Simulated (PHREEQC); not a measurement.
Part of a PHREEQC output (ion-association model, phreeqc.dat) (species under 1e-09 mol/kgw left out):

```
Initial solution 1.

-----------------------------Solution composition------------------------------

	Elements           Molality       Moles

	F                 8.679e-01   8.679e-01
	N(-3)             3.030e-01   3.030e-01
	P                 3.900e-03   3.900e-03
	Si                1.300e-01   1.300e-01

----------------------------Description of solution----------------------------

                                       pH  =   3.303      Charge balance
                                       pe  =   4.000
    Specific Conductance (µS/cm,  80°C)  = 43548
                        Density (g/cm³)  =   0.98524
                               Volume (L)  =   1.04141
                        Activity of water  =   0.991
                 Ionic strength (mol/kgw)  =   4.337e-01
                       Mass of water (kg)  =   1.000e+00
                 Total alkalinity (eq/kg)  =  -5.688e-01
                       Temperature (°C)  =  80.00
                  Electrical balance (eq)  =  -3.896e-11
 Percent error, 100*(Cat-|An|)/(Cat+|An|)  =  -0.00
                               Iterations  =  25
                                  Total H  = 1.122810e+02
                                  Total O  = 5.552182e+01

----------------------------Distribution of species----------------------------

                                               Log       Log       Log    mole V
   Species          Molality    Activity  Molality  Activity     Gamma  cm³/mol

   H+              6.640e-04   4.977e-04    -3.178    -3.303    -0.125      0.00
   H2O             5.551e+01   9.912e-01     1.744    -0.004     0.000     18.54
F             8.679e-01
   SiF6-2          1.300e-01   2.524e-02    -0.886    -1.598    -0.712     45.96
   HF              4.194e-02   4.635e-02    -1.377    -1.334     0.043     13.90
   F-              3.412e-02   2.097e-02    -1.467    -1.678    -0.211     -1.68
   HF2-            5.918e-03   4.166e-03    -2.228    -2.380    -0.152     23.27
N(-3)         3.030e-01
   NH4+            3.030e-01   1.737e-01    -0.519    -0.760    -0.242     18.49
   NH3             4.668e-06   5.159e-06    -5.331    -5.287     0.043     24.35
P             3.900e-03
   H2PO4-          3.616e-03   2.441e-03    -2.442    -2.612    -0.171     33.21
   H3PO4           2.816e-04   3.111e-04    -3.550    -3.507     0.043     49.08
   HPO4-2          2.034e-06   3.950e-07    -5.692    -6.403    -0.712      6.75
Si            1.300e-01
   SiF6-2          1.300e-01   2.524e-02    -0.886    -1.598    -0.712     45.96
   H4SiO4          2.003e-07   2.213e-07    -6.698    -6.655     0.043     49.37

------------------------------Saturation indices-------------------------------

  Phase               SI** log IAP   log K(353 K,   1 atm)

  Chalcedony       -3.64     -6.65   -3.01  SiO2
  H2(g)           -14.83    -17.96   -3.13  H2
  H2O(g)           -0.34     -0.00    0.33  H2O
  NH3(g)           -6.15     -5.29    0.86  NH3
  O2(g)           -38.38    -41.49   -3.11  O2
  Quartz           -3.35     -6.65   -3.30  SiO2
  SiO2(a)          -4.32     -6.65   -2.33  SiO2

**For a gas, SI = log10(fugacity). Fugacity = pressure * phi / 1 atm.
  For ideal gases, phi = 1.
```

Task: What share of the F does its main species hold, and what mean charge does dissolved F carry?

Result: SiF6-2 holds 90 % of the F; over all its species the charge per F is -0.35.

Precipitation was switched off in this run. Species that the database lacks are ignored. Constants without temperature data keep their 25 °C values here. SiF6-2 is the database's only silicon fluoride. Rows of some solids may be left out of the saturation table. The pe isn't typed and stays at its default of 4, so the indices of metals, sulfur and redox gases mean little. The printed conductance leaves out ions that have no diffusion coefficient in the database. Solids whose constants lack an enthalpy keep their 25 °C log K in the table.
